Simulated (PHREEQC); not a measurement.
Part of a PHREEQC output (ion-association model, wateq4f.dat) (species under 1e-09 mol/kgw left out):

```
Initial solution 1.

-----------------------------Solution composition------------------------------

	Elements           Molality       Moles

	Br                1.134e-01   1.134e-01
	Ca                1.700e-03   1.700e-03
	I                 1.280e-04   1.280e-04
	K                 4.400e-05   4.400e-05
	Na                1.100e-01   1.100e-01
	S(6)              4.400e-05   4.400e-05
	Zn                6.400e-05   6.400e-05

----------------------------Description of solution----------------------------

                                       pH  =   4.444      Charge balance
                                       pe  =   4.000
                        Activity of water  =   0.996
                 Ionic strength (mol/kgw)  =   1.154e-01
                       Mass of water (kg)  =   1.000e+00
                 Total alkalinity (eq/kg)  =  -4.400e-05
                       Temperature (°C)  =  25.00
                  Electrical balance (eq)  =   2.295e-14
 Percent error, 100*(Cat-|An|)/(Cat+|An|)  =   0.00
                               Iterations  =   7
                                  Total H  = 1.110125e+02
                                  Total O  = 5.550639e+01

----------------------------Distribution of species----------------------------

                                               Log       Log       Log    mole V
   Species          Molality    Activity  Molality  Activity     Gamma  cm³/mol

   H+              4.394e-05   3.601e-05    -4.357    -4.444    -0.086      0.00
   H2O             5.551e+01   9.962e-01     1.744    -0.002     0.000     18.07
Br            1.134e-01
   Br-             1.134e-01   8.769e-02    -0.945    -1.057    -0.112     (0)
   ZnBr+           7.246e-07   5.603e-07    -6.140    -6.252    -0.112     (0)
   ZnBr2           1.905e-08   1.956e-08    -7.720    -7.709     0.012     (0)
Ca            1.700e-03
   Ca+2            1.698e-03   6.372e-04    -2.770    -3.196    -0.426     (0)
   CaSO4           1.558e-06   1.600e-06    -5.807    -5.796     0.012     (0)
I             1.280e-04
   I-              1.280e-04   9.898e-05    -3.893    -4.004    -0.112     (0)
K             4.400e-05
   K+              4.400e-05   3.316e-05    -4.357    -4.479    -0.123     (0)
   KSO4-           3.760e-09   2.932e-09    -8.425    -8.533    -0.108     (0)
Na            1.100e-01
   Na+             1.100e-01   8.516e-02    -0.959    -1.070    -0.111     (0)
   NaSO4-          6.889e-06   5.371e-06    -5.162    -5.270    -0.108     (0)
S(6)          4.400e-05
   SO4-2           3.542e-05   1.258e-05    -4.451    -4.900    -0.449     (0)
   NaSO4-          6.889e-06   5.371e-06    -5.162    -5.270    -0.108     (0)
   CaSO4           1.558e-06   1.600e-06    -5.807    -5.796     0.012     (0)
   ZnSO4           6.979e-08   7.167e-08    -7.156    -7.145     0.012     (0)
   HSO4-           5.746e-08   4.406e-08    -7.241    -7.356    -0.115     (0)
   KSO4-           3.760e-09   2.932e-09    -8.425    -8.533    -0.108     (0)
Zn            6.400e-05
   Zn+2            6.319e-05   2.429e-05    -4.199    -4.614    -0.415     (0)
   ZnBr+           7.246e-07   5.603e-07    -6.140    -6.252    -0.112     (0)
   ZnSO4           6.979e-08   7.167e-08    -7.156    -7.145     0.012     (0)
   ZnBr2           1.905e-08   1.956e-08    -7.720    -7.709     0.012     (0)

------------------------------Saturation indices-------------------------------

  Phase               SI** log IAP   log K(298 K,   1 atm)

  Bianchite        -7.76     -9.52   -1.76  ZnSO4:6H2O
  Goslarite        -7.57     -9.53   -1.96  ZnSO4:7H2O
  Gypsum           -3.52     -8.10   -4.58  CaSO4:2H2O
  H2(g)           -16.89    -20.04   -3.15  H2
  H2O(g)           -1.51     -0.00    1.51  H2O
  Mirabilite       -5.94     -7.06   -1.11  Na2SO4:10H2O
  O2(g)           -49.42    -52.31   -2.89  O2
  Portlandite     -17.11      5.69   22.80  Ca(OH)2
  Thenardite       -6.86     -7.04   -0.18  Na2SO4
  Zincite(c)       -6.87      4.27   11.14  ZnO
  Zincosite       -12.52     -9.51    3.01  ZnSO4
  Zn(OH)2-a        -8.18      4.27   12.45  Zn(OH)2
  Zn(OH)2-b        -7.48      4.27   11.75  Zn(OH)2
  Zn(OH)2-c        -7.93      4.27   12.20  Zn(OH)2
  Zn(OH)2-e        -7.23      4.27   11.50  Zn(OH)2
  Zn(OH)2-g        -7.44      4.27   11.71  Zn(OH)2
  Zn2(OH)2SO4     -12.75     -5.25    7.50  Zn2(OH)2SO4
  Zn3O(SO4)2      -33.78    -14.76   19.02  ZnO:2ZnSO4
  Zn4(OH)6SO4     -25.11      3.29   28.40  Zn4(OH)6SO4
  ZnBr2:2H2O      -11.94     -6.73    5.21  ZnBr2:2H2O
  ZnMetal         -38.37    -12.61   25.76  Zn
  ZnO(a)           -7.04      4.27   11.31  ZnO
  ZnSO4:H2O        -8.95     -9.52   -0.57  ZnSO4:H2O

**For a gas, SI = log10(fugacity). Fugacity = pressure * phi / 1 atm.
  For ideal gases, phi = 1.
```

Question: What share of the Zn does its main species hold, and what mean charge does dissolved Zn carry?

Answer: Zn+2 holds 99 % of the Zn; over all its species the charge per Zn is 1.99.

This is a speciation only: nothing precipitates in the calculation. Species that the database lacks are ignored. Rows of some solids may be left out of the saturation table. The pe isn't typed and stays at its default of 4, so the indices of metals, sulfur and redox gases mean little.
